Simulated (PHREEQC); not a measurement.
1 kg of water holding 0.022 mol H3BO3 and 0.013 mol MgCl2 is evaporated at 25 °C; the solids stay in contact with the brine. CO2 from the air is kept out. Only these solids could form: Bischofite, Brucite, Boric_acid,s, MgCl2_4H2O.

Equilibrium calculation in PHREEQC: Pitzer model, pitzer.dat.

```csv
water left (kg),ionic strength,water activity,"Boric_acid,s (mol)",Cl in solution (mol/kgw),Mg in solution (mol/kgw),B in solution (mol/kgw),pH
1,0.0390,0.999,0,0.0260,0.0130,0.0220,5.40
0.8219,0.0475,0.999,0,0.0316,0.0158,0.0268,5.34
0.5552,0.0702,0.998,0,0.0468,0.0234,[?],5.23
0.4563,0.0855,0.998,0,0.0570,0.0285,0.0482,5.17
0.375,0.104,0.997,0,0.0693,0.0347,0.0587,5.11
0.2533,0.154,0.996,0,0.103,0.0513,0.0868,4.96
0.2082,0.187,[?],0,0.125,0.0624,0.106,4.88
0.1711,0.228,0.994,0,0.152,0.0760,0.129,4.79
0.1156,0.337,[?],0,0.225,0.112,0.190,4.58
0.09502,0.410,0.989,0,0.274,0.137,0.232,4.46
0.06418,0.608,0.984,0,0.405,0.203,0.343,4.18
0.05276,0.739,0.980,0,0.493,0.246,0.417,4.03
0.04335,0.900,0.976,0,0.600,0.300,[?],3.86
0.0293,1.33,0.963,0,0.887,0.444,0.751,3.49
0.02407,1.62,[?],0.00352,1.08,0.540,[?],[?]
0.01979,1.97,0.950,0.00744,1.31,0.657,0.736,3.38
0.01337,2.92,0.929,0.0132,1.94,0.972,0.656,3.28
0.01099,3.55,0.913,0.0153,2.37,1.18,0.608,3.22
0.00903,4.32,0.891,0.0170,2.88,1.44,0.553,3.14
0.006093,6.40,0.821,0.0194,4.27,2.13,[?],2.90
0.005012,7.78,0.766,0.0202,5.19,2.59,0.364,2.73
```

**Question.** Some entries are withheld; supply them.

**Answer.** 
- 0.5552, B in solution (mol/kgw): 0.0396
- 0.2082, water activity: 0.995
- 0.1156, water activity: 0.991
- 0.04335, B in solution (mol/kgw): 0.507
- 0.02407, water activity: 0.957
- 0.02407, B in solution (mol/kgw): 0.768
- 0.02407, pH: 3.41
- 0.006093, B in solution (mol/kgw): 0.430
